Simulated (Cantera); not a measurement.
Adiabatic ignition

An adiabatic, constant-volume homogeneous reactor starts with 3.00 % C2H4, 14.3 % O2, 82.7 % N2, at 1500 K and 2.70 bar.

Computed with Cantera and GRI-Mech 3.0 (53 species, 325 reactions). GRI-Mech 3.0 was tuned for natural gas; its chemistry of ethylene as a main component is partial and can be far from experiment.

| t (s) | T (K) | P (bar) | x C2H4 | x O2 | x CH2CO | x C2H2 | x OH | x CO2 |
|---|---|---|---|---|---|---|---|---|
| 5.00e-6 | 1500 | 2.70 | 0.0300 | 0.143 | 1.88e-7 | 2.35e-6 | 4.14e-8 | 2.51e-11 |
| 1.89e-5 | 1787 | 3.28 | 0.00909 | 0.113 | 0.00471 | 0.00168 | 0.00190 | 0.00190 |
| 7.15e-5 | 2596 | 4.73 | <1e-12 | 0.0543 | <1e-12 | <1e-12 | 0.00927 | 0.0476 |
| 0.000271 | 2653 | 4.82 | <1e-12 | 0.0526 | <1e-12 | <1e-12 | 0.00797 | 0.0513 |
| 0.00102 | 2644 | 4.80 | <1e-12 | 0.0505 | <1e-12 | <1e-12 | 0.00771 | 0.0515 |
| 0.00387 | 2632 | 4.78 | <1e-12 | 0.0475 | <1e-12 | <1e-12 | 0.00736 | 0.0517 |
| 0.0147 | 2629 | 4.77 | <1e-12 | 0.0470 | <1e-12 | <1e-12 | 0.00729 | 0.0517 |
| 0.0554 | 2629 | 4.77 | <1e-12 | 0.0470 | <1e-12 | <1e-12 | 0.00729 | 0.0517 |
| 0.210 | 2629 | 4.77 | <1e-12 | 0.0470 | <1e-12 | <1e-12 | 0.00729 | 0.0517 |
| 0.793 | 2629 | 4.77 | <1e-12 | 0.0470 | <1e-12 | <1e-12 | 0.00729 | 0.0517 |
| 3.00 | 2629 | 4.77 | <1e-12 | 0.0470 | <1e-12 | <1e-12 | 0.00729 | 0.0517 |
x: mole fraction; the columns are a selection and need not sum to one.

The time of steepest temperature rise is 20.1 µs and the temperature at 3.00 s comes out as 2629 K. The equilibrium temperature comes out as 2629 K, the x(C2H4) at 3.00 s is <1e-12 (gas-phase equilibrium <1e-12) and the x(O2) at 3.00 s is 0.0470 (gas-phase equilibrium 0.0470). The x(CH2CO) at 3.00 s comes out as <1e-12 (gas-phase equilibrium <1e-12).
